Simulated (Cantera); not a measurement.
An isothermal, constant-pressure homogeneous reactor starts with C2H4 : O2 : N2 = 0.022 : 0.0035 : 1 (molar parts), at 1550 K and 1.00 bar.

Detailed kinetics in Cantera: GRI-Mech 3.0 (53 species, 325 reactions). GRI-Mech 3.0 was tuned for natural gas; its chemistry of ethylene as a main component is partial and can be far from experiment. GRI-Mech 3.0 stops at C3 and has no aromatics, soot or wall deposition, so with more carbon than oxygen in the feed, carbon stays in small species such as C2H2 where larger ones or solid carbon would form.

Question: Predict: x(C2H4) at 1.00 s; x(OH) at 1.00 s; x(CO2) at 1.00 s; x(HCN) at 1.00 s.

Answer: 
```json
{
  "x(C2H4) at 1.00 s": "6.40e-5 (gas-phase equilibrium 1.37e-5)",
  "x(OH) at 1.00 s": "1.24e-8 (gas-phase equilibrium <1e-12)",
  "x(CO2) at 1.00 s": "0.000144 (gas-phase equilibrium 2.07e-10)",
  "x(HCN) at 1.00 s": "4.44e-6 (gas-phase equilibrium 0.0285)"
}
```
